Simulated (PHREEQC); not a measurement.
Part of a PHREEQC output (ion-association model, phreeqc.dat) (species under 1e-09 mol/kgw left out):

```
Initial solution 1.

-----------------------------Solution composition------------------------------

	Elements           Molality       Moles

	C(4)              2.700e-01   2.700e-01
	Na                2.700e-01   2.700e-01

----------------------------Description of solution----------------------------

                                       pH  =   7.875      Charge balance
                                       pe  =   4.000
    Specific Conductance (µS/cm,  25°C)  = 18141
                        Density (g/cm³)  =   1.01329
                               Volume (L)  =   1.00918
                        Activity of water  =   0.991
                 Ionic strength (mol/kgw)  =   2.519e-01
                       Mass of water (kg)  =   1.000e+00
                 Total alkalinity (eq/kg)  =   2.700e-01
                       Total CO2 (mol/kg)  =   2.700e-01
                       Temperature (°C)  =  25.00
                  Electrical balance (eq)  =   4.292e-11
 Percent error, 100*(Cat-|An|)/(Cat+|An|)  =   0.00
                               Iterations  =   6
                                  Total H  = 1.112723e+02
                                  Total O  = 5.631115e+01

----------------------------Distribution of species----------------------------

                                               Log       Log       Log    mole V
   Species          Molality    Activity  Molality  Activity     Gamma  cm³/mol

   OH-             1.093e-06   7.519e-07    -5.962    -6.124    -0.162     -3.39
   H+              1.692e-08   1.334e-08    -7.772    -7.875    -0.103      0.00
   H2O             5.551e+01   9.912e-01     1.744    -0.004     0.000     18.07
C(4)          2.700e-01
   HCO3-           2.425e-01   1.775e-01    -0.615    -0.751    -0.135     25.71
   NaHCO3          1.735e-02   1.838e-02    -1.761    -1.736     0.025      1.80
   CO2             5.071e-03   5.374e-03    -2.295    -2.270     0.025     34.43
   NaCO3-          2.899e-03   2.140e-03    -2.538    -2.670    -0.132      0.59
   CO3-2           2.172e-03   6.240e-04    -2.663    -3.205    -0.542     -3.38
   (CO2)2          5.002e-07   5.301e-07    -6.301    -6.276     0.025     68.87
Na            2.700e-01
   Na+             2.498e-01   1.841e-01    -0.602    -0.735    -0.132     -0.87
   NaHCO3          1.735e-02   1.838e-02    -1.761    -1.736     0.025      1.80
   NaCO3-          2.899e-03   2.140e-03    -2.538    -2.670    -0.132      0.59

------------------------------Saturation indices-------------------------------

  Phase               SI** log IAP   log K(298 K,   1 atm)

  CO2(g)           -0.80     -2.27   -1.47  CO2
  H2(g)           -23.80    -26.90   -3.10  H2
  H2O(g)           -1.51     -0.00    1.50  H2O
  O2(g)           -35.70    -38.59   -2.89  O2

**For a gas, SI = log10(fugacity). Fugacity = pressure * phi / 1 atm.
  For ideal gases, phi = 1.
```

What share of the Na does its main species hold, and what mean charge does dissolved Na carry?

Na+ holds 93 % of the Na; over all its species the charge per Na is 0.91.

Precipitation was switched off in this run. Rows of some solids may be left out of the saturation table. The pe isn't typed and stays at its default of 4, so the indices of metals, sulfur and redox gases mean little.
